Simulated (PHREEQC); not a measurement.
# Polishing slurry liquid: an equilibrium model

Solution (20 °C): 0.039 mol K2CO3, 0.12 mol K2SO4 and 5.5e-05 mol CuSO4 per kg of water. Closed to the air; pH follows from the charge balance.

The numbers come from PHREEQC with the ion-association model, wateq4f.dat.

Problem. Give the saturation index SI = log(IAP/K) of Malachite (Cu2(OH)2CO3), Cu(OH)2 (Cu(OH)2), before anything precipitates. Which could form?

Solution. Malachite -0.60; Cu(OH)2 +0.62. Supersaturated: Cu(OH)2. (pH 11.22.)

The database's constant for dissolved Cu(OH)2 is higher than later reviews accept.

A positive SI says that a solid can form, not how fast.
